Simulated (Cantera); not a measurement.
Cantera run, input and output.

```python
import numpy as np
import cantera as ct

gas = ct.Solution("gri30.yaml")
gas.TPX = 1375, 1000000, {'C2H4': 0.0034, 'O2': 0.0069, 'N2': 1}
reactor = ct.IdealGasConstPressureReactor(gas, energy="off", clone=False)
net = ct.ReactorNet([reactor])
net.rtol, net.atol = 1e-08, 1e-18
show = ['C2H4', 'O2', 'CH3', 'NO', 'O', 'C2H6', 'CH4']
times = np.geomspace(5e-06, 4, 11)

steps = ct.SolutionArray(gas, extra=["t"])
rows = []
print(f"{'t/s':>10s}{'T/K':>9s}{'P/Pa':>11s}" + "".join(f"{s:>11s}" for s in show))
for t in times:
    while net.time < t:
        t_next = net.step()
        steps.append(gas.state, t=t_next)
    rows.append([np.interp(t, steps.t, y) for y in (steps.T, steps.P, *steps(*show).X.T)])
    print(f"{t:10.3e}{rows[-1][0]:9.1f}{rows[-1][1]:11.4g}" + "".join(f"{x:11.3e}" for x in rows[-1][2:]))
rate = np.gradient(steps.T, steps.t)
print("integrator steps:", len(steps.t))
if steps.T.max() > steps.T[0] + 200:
    print(f"time of steepest temperature rise: {steps.t[rate.argmax()]:.4e} s")
gas.TPX = 1375, 1000000, {'C2H4': 0.0034, 'O2': 0.0069, 'N2': 1}
gas.equilibrate("TP")
print(f"equilibrium (TP): T = {gas.T:.1f} K  " + "  ".join(f"{s} {gas[s].X[0]:.3e}" for s in show))
```

Result:

```
       t/s      T/K       P/Pa       C2H4         O2        CH3         NO          O       C2H6        CH4
 5.000e-06   1375.0      1e+06  3.365e-03  6.830e-03  7.535e-11  6.488e-19  1.894e-11  1.264e-17  5.060e-13
 1.947e-05   1375.0      1e+06  3.365e-03  6.830e-03  4.326e-09  4.410e-17  5.105e-10  3.564e-14  7.895e-11
 7.579e-05   1375.0      1e+06  2.705e-03  6.274e-03  4.944e-05  5.419e-09  7.612e-06  1.274e-05  6.942e-05
 2.951e-04   1375.0      1e+06  5.502e-04  3.102e-03  2.072e-05  6.503e-08  1.467e-06  1.991e-05  3.543e-04
 1.149e-03   1375.0      1e+06  9.278e-05  1.411e-03  8.444e-06  8.429e-08  6.207e-07  6.846e-06  2.718e-04
 4.472e-03   1375.0      1e+06  1.467e-05  4.807e-04  3.058e-06  9.198e-08  1.893e-07  2.160e-06  1.426e-04
 1.741e-02   1375.0      1e+06  4.919e-06  1.319e-04  9.870e-07  8.362e-08  2.168e-08  7.113e-07  8.941e-05
 6.778e-02   1375.0      1e+06  1.707e-06  3.375e-05  2.991e-07  7.002e-08  1.625e-09  1.661e-07  7.903e-05
 2.639e-01   1375.0      1e+06  5.248e-07  7.342e-06  9.169e-08  5.778e-08  1.075e-10  2.518e-08  7.805e-05
 1.027e+00   1375.0      1e+06  3.576e-07  6.822e-07  4.480e-08  4.288e-08  5.078e-12  6.837e-09  7.781e-05
 4.000e+00   1375.0      1e+06  4.149e-07  3.865e-10  3.696e-08  1.531e-08  3.863e-14  4.661e-09  7.687e-05
integrator steps: 2107
equilibrium (TP): T = 1375.0 K  C2H4 1.816e-18  O2 2.213e-14  CH3 1.676e-14  NO 2.293e-10  O 3.014e-14  C2H6 1.178e-21  CH4 3.973e-11
```

Detailed kinetics in Cantera: GRI-Mech 3.0 (53 species, 325 reactions). GRI-Mech 3.0 was tuned for natural gas; its chemistry of ethylene as a main component is partial and can be far from experiment.
